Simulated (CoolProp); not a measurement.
A single-stage vapour-compression cycle with the fluid: evaporating at 324.15 K (dew point), condensing at 368.15 K (bubble point), superheat 10 K, subcooling 8 K, compressor efficiency 0.7, no pressure losses. The same conditions are run with several fluids, on thermodynamics alone (safety and materials aside).

The numbers come from the reference Helmholtz-energy equation of state of each fluid (vinyl chloride: Thol 2022; CF3OCH3 (HFE-143m): Akasaka 2012; dimethyl carbonate: Zhou 2011; isopentane: Lemmon 2006; n-perfluorobutane: Gao 2022; n-pentane: Thol 2019) in CoolProp.

| fluid | cooling COP | pressure ratio | discharge temperature (K) | refrigerating effect (kJ/kg) | volumetric capacity (kJ/m³) |
|---|---|---|---|---|---|
| vinyl chloride | 4.39 | 2.62 | 404.6 | 247 | 5020 |
| CF3OCH3 (HFE-143m) | 3.63 | 2.61 | 384.5 | 103 | 5430 |
| dimethyl carbonate | 4.77 | 4.87 | 389.9 | 346 | 275 |
| isopentane | 4.42 | 3.06 | 371.3 | 252 | 1480 |
| n-perfluorobutane | 3.27 | 2.80 | 368.1 | 41.6 | 2400 |
| n-pentane | 4.48 | 3.22 | 372.5 | 272 | 1230 |

The compression ends wet for: n-perfluorobutane.
